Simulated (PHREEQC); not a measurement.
H3BO3 is added in steps, without added water, to 1 kg of water holding 0.0099 mol NH4HF2, 0.035 mol (NH4)2SiF6, 0.15 mol HBF4 and 0.026 mol HCl, at 25 °C. Oxygen alone is held at its pressure in air (log pO2 = -0.68). No CO2 enters from the air. Only these solids could form: SiO2(a).

Base run: PHREEQC, ion-association model, wateq4f.dat. Each further column changes one thing. The table gives H3BO3 (mol/kgw).

```json
[
 {"H3BO3 added (mol)": "0", "base": "0.000873", "NH4HF2 from 0.0099 to 0.0495 mol/kgw": "7.20e-6", "HBF4 from 0.15 to 0.015 mol/kgw": "5.78e-5", "(NH4)2SiF6 left out": "0.000999", "no solid may form": "0.000873"},
 {"H3BO3 added (mol)": "0.07687", "base": "0.0575", "NH4HF2 from 0.0099 to 0.0495 mol/kgw": "0.0495", "HBF4 from 0.15 to 0.015 mol/kgw": "0.0413", "(NH4)2SiF6 left out": "0.0719", "no solid may form": "0.0671"},
 {"H3BO3 added (mol)": "0.1281", "base": "0.0917", "NH4HF2 from 0.0099 to 0.0495 mol/kgw": "0.0806", "HBF4 from 0.15 to 0.015 mol/kgw": "0.0807", "(NH4)2SiF6 left out": "0.122", "no solid may form": "0.113"},
 {"H3BO3 added (mol)": "0.205", "base": "0.156", "NH4HF2 from 0.0099 to 0.0495 mol/kgw": "0.141", "HBF4 from 0.15 to 0.015 mol/kgw": "0.150", "(NH4)2SiF6 left out": "0.199", "no solid may form": "0.183"},
 {"H3BO3 added (mol)": "0.2819", "base": "0.228", "NH4HF2 from 0.0099 to 0.0495 mol/kgw": "0.210", "HBF4 from 0.15 to 0.015 mol/kgw": "0.224", "(NH4)2SiF6 left out": "0.275", "no solid may form": "0.254"},
 {"H3BO3 added (mol)": "0.3331", "base": "0.277", "NH4HF2 from 0.0099 to 0.0495 mol/kgw": "0.259", "HBF4 from 0.15 to 0.015 mol/kgw": "0.275", "(NH4)2SiF6 left out": "0.326", "no solid may form": "0.302"},
 {"H3BO3 added (mol)": "0.41", "base": "0.352", "NH4HF2 from 0.0099 to 0.0495 mol/kgw": "0.333", "HBF4 from 0.15 to 0.015 mol/kgw": "0.350", "(NH4)2SiF6 left out": "0.403", "no solid may form": "0.375"}
]
```

SiF6-2 is the database's only silicon fluoride. Real BF4- forms and hydrolyses slowly; the run takes it at equilibrium. In at least one series the solution becomes supersaturated in solids that the run did not let form, among them SiO2(a).
